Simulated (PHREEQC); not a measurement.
## Copper plating or etch bath: speciation

Dissolve 0.037 mol CuCl2 per kg of water at 25 °C. It is in equilibrium with CO2 at log p = 0 (atm). Otherwise closed; pH follows from the charge balance.

The numbers come from PHREEQC with the ion-association model, wateq4f.dat.

Q: Give the saturation index SI = log(IAP/K) of Cu(OH)2 (Cu(OH)2), Atacamite (Cu2(OH)3Cl), Malachite (Cu2(OH)2CO3), Tenorite (CuO), before anything precipitates. Which could form?

A: Cu(OH)2 -3.61; Atacamite -1.99; Malachite -2.90; Tenorite -2.59. All of them are undersaturated. (pH 3.45.)
